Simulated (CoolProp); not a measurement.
A single-stage vapour-compression cycle with the fluid: evaporating at 249.15 K (dew point), condensing at 291.15 K (bubble point), superheat 2 K, subcooling 8 K, compressor efficiency 0.75, no pressure losses. The same conditions are run with several fluids, on thermodynamics alone (safety and materials aside).

Model: reference Helmholtz-energy equation of state of each fluid (dimethyl ether: Wu 2011; sulfur hexafluoride: Guder 2009; R404A: Lemmon 2003; CF3OCH3 (HFE-143m): Akasaka 2012; CH3F (R41): Lemmon 2006; R1123: Akasaka 2020), in CoolProp. Blends and air are pseudo-pure fits.

```tsv
fluid	cooling COP	pressure ratio	discharge temperature (K)	refrigerating effect (kJ/kg)	volumetric capacity (kJ/m³)
dimethyl ether	4.02	4.58	325.2	389	933
sulfur hexafluoride	3.42	3.30	298.8	66.2	3230
R404A	3.73	4.03	308.1	141	1850
CF3OCH3 (HFE-143m)	3.94	4.68	307.3	169	847
CH3F (R41)	3.50	3.23	344.2	313	6170
R1123	3.70	3.56	314.5	148	3260
```
